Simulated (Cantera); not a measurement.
Input: 1 mol Al₂O₃, 0.65 mol MgO, 0.23 mol H₂, at 727 °C and 1.00 bar.

Method: chemical equilibrium by Gibbs-energy minimisation in Cantera with the NASA 1993 tables (ideal gas, pure condensed phases). Candidate condensed phases: Al, Al₂O₃, H₂O, Mg, MgAl₂O₄, MgO, Mg(OH)₂; 25 gas species. Condensed phases not in the tables: alloys, solid solutions and most ternary compounds. Kinetics and transport are ignored.

Base state: H₂ 1.00 (mole fractions); condensed: Al₂O₃(s) + MgAl₂O₄(s).

### Question
What changes in the equilibrium state with this change: temperature from 727 °C to 1852 °C?

### Answer
```
species           before    after
---------------  -------  -------
H₂                  1.00    0.992
H                2.27e-9  0.00362
H₂O                <1e-9  0.00233
Mg                 <1e-9  0.00228
MgH                <1e-9  3.79e-5
Al₂O₃(s), mol      0.350    0.351
MgAl₂O₄(s), mol    0.650    0.649
```
Mutual solubility and eutectic melting of coexisting phases are not modelled. The tables' values for MgH are old estimates; treat these amounts as uncertain.
